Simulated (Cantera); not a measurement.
Input: 1 mol Si, 3.9 mol Br2, 1 mol H2, at 3.90 Pa.

Equilibrium computed with Cantera from the NASA thermochemical tables; the gas is ideal and each condensed phase is pure. Candidate condensed phases: Br2, Si; 19 gas species. Equilibrium is a limit: real reactors are often held back by kinetics, nucleation or transport. All values below are at 452 °C.

Base state: HBr 0.512, SiBr4 0.256, Br2 0.228, Br 0.00509 (mole fractions); condensed: gas only.

Q: What changes in the equilibrium state with this change: pressure from 3.90 Pa to 14.0 Pa?

A: 
```json
[
 {"species": "HBr", "before": "0.512", "after": "0.512"},
 {"species": "SiBr4", "before": "0.256", "after": "0.256"},
 {"species": "Br2", "before": "0.228", "after": "0.229"},
 {"species": "Br", "before": "0.00509", "after": "0.00269"}
]
```
